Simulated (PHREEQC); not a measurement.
PHREEQC input (ion-association model, phreeqc.dat):

```
SOLUTION 1
  temp 25
  units mol/kgw
  pH 7 charge
  S(6) 0.416
  Mn(2) 0.2
  Cl 0.01477
  Zn 0.0072
  Na 0.00037
END
```

Output (species under 1e-10 mol/kgw left out):

```
Initial solution 1.

-----------------------------Solution composition------------------------------

	Elements           Molality       Moles

	Cl                1.477e-02   1.477e-02
	Mn(2)             2.000e-01   2.000e-01
	Na                3.700e-04   3.700e-04
	S(6)              4.160e-01   4.160e-01
	Zn                7.200e-03   7.200e-03

----------------------------Description of solution----------------------------

                                       pH  =   0.884      Charge balance
                                       pe  =   4.000
    Specific Conductance (µS/cm,  25°C)  = 63302
                        Density (g/cm³)  =   1.03717
                               Volume (L)  =   1.01468
                        Activity of water  =   0.987
                 Ionic strength (mol/kgw)  =   6.572e-01
                       Mass of water (kg)  =   1.000e+00
                 Total alkalinity (eq/kg)  =  -4.320e-01
                       Temperature (°C)  =  25.00
                  Electrical balance (eq)  =   2.230e-12
 Percent error, 100*(Cat-|An|)/(Cat+|An|)  =   0.00
                               Iterations  =  11
                                  Total H  = 1.114444e+02
                                  Total O  = 5.717022e+01

----------------------------Distribution of species----------------------------

                                               Log       Log       Log    mole V
   Species          Molality    Activity  Molality  Activity     Gamma  cm³/mol

   H+              1.727e-01   1.305e-01    -0.763    -0.884    -0.122      0.00
   H2O             5.551e+01   9.875e-01     1.744    -0.005     0.000     18.07
Cl            1.477e-02
   Cl-             1.321e-02   8.354e-03    -1.879    -2.078    -0.199     18.78
   MnCl+           1.526e-03   1.014e-03    -2.817    -2.994    -0.177     -2.79
   ZnCl+           2.657e-05   1.676e-05    -4.576    -4.776    -0.200    -15.89
   MnCl2           3.179e-06   3.698e-06    -5.498    -5.432     0.066     85.89
   ZnCl2           1.260e-07   1.466e-07    -6.900    -6.834     0.066    102.03
   MnCl3-          1.280e-08   8.509e-09    -7.893    -8.070    -0.177     45.74
   ZnCl3-          2.179e-09   1.374e-09    -8.662    -8.862    -0.200     12.62
Mn(2)         2.000e-01
   Mn+2            1.291e-01   2.980e-02    -0.889    -1.526    -0.637    -16.39
   MnSO4           6.938e-02   8.071e-02    -1.159    -1.093     0.066     22.54
   MnCl+           1.526e-03   1.014e-03    -2.817    -2.994    -0.177     -2.79
   MnCl2           3.179e-06   3.698e-06    -5.498    -5.432     0.066     85.89
   MnCl3-          1.280e-08   8.509e-09    -7.893    -8.070    -0.177     45.74
Na            3.700e-04
   Na+             3.423e-04   2.455e-04    -3.466    -3.610    -0.144     -0.51
   NaSO4-          2.770e-05   1.874e-05    -4.558    -4.727    -0.170     21.10
S(6)          4.160e-01
   HSO4-           2.593e-01   1.932e-01    -0.586    -0.714    -0.128     40.96
   SO4-2           8.286e-02   1.523e-02    -1.082    -1.817    -0.736     17.45
   MnSO4           6.938e-02   8.071e-02    -1.159    -1.093     0.066     22.54
   ZnSO4           2.287e-03   2.661e-03    -2.641    -2.575     0.066     21.71
   Zn(SO4)2-2      1.069e-03   3.294e-04    -2.971    -3.482    -0.511     -5.31
   NaSO4-          2.770e-05   1.874e-05    -4.558    -4.727    -0.170     21.10
Zn            7.200e-03
   Zn+2            3.817e-03   7.454e-04    -2.418    -3.128    -0.709    -24.11
   ZnSO4           2.287e-03   2.661e-03    -2.641    -2.575     0.066     21.71
   Zn(SO4)2-2      1.069e-03   3.294e-04    -2.971    -3.482    -0.511     -5.31
   ZnCl+           2.657e-05   1.676e-05    -4.576    -4.776    -0.200    -15.89
   ZnCl2           1.260e-07   1.466e-07    -6.900    -6.834     0.066    102.03
   ZnCl3-          2.179e-09   1.374e-09    -8.662    -8.862    -0.200     12.62

------------------------------Saturation indices-------------------------------

  Phase               SI** log IAP   log K(298 K,   1 atm)

  H2(g)            -9.82    -12.92   -3.10  H2
  H2O(g)           -1.51     -0.01    1.50  H2O
  Halite           -7.26     -5.69    1.57  NaCl
  Hausmannite     -50.55     10.48   61.03  Mn3O4
  Manganite       -20.22      5.12   25.34  MnOOH
  O2(g)           -63.66    -66.55   -2.89  O2
  Pyrochroite     -14.97      0.23   15.20  Mn(OH)2
  Pyrolusite      -31.38     10.00   41.38  MnO2:H2O
  Zn(OH)2(e)      -12.87     -1.37   11.50  Zn(OH)2

**For a gas, SI = log10(fugacity). Fugacity = pressure * phi / 1 atm.
  For ideal gases, phi = 1.
```

Precipitation was switched off in this run. Rows of some solids may be left out of the saturation table. The pe isn't typed and stays at its default of 4, so the indices of metals, sulfur and redox gases mean little.
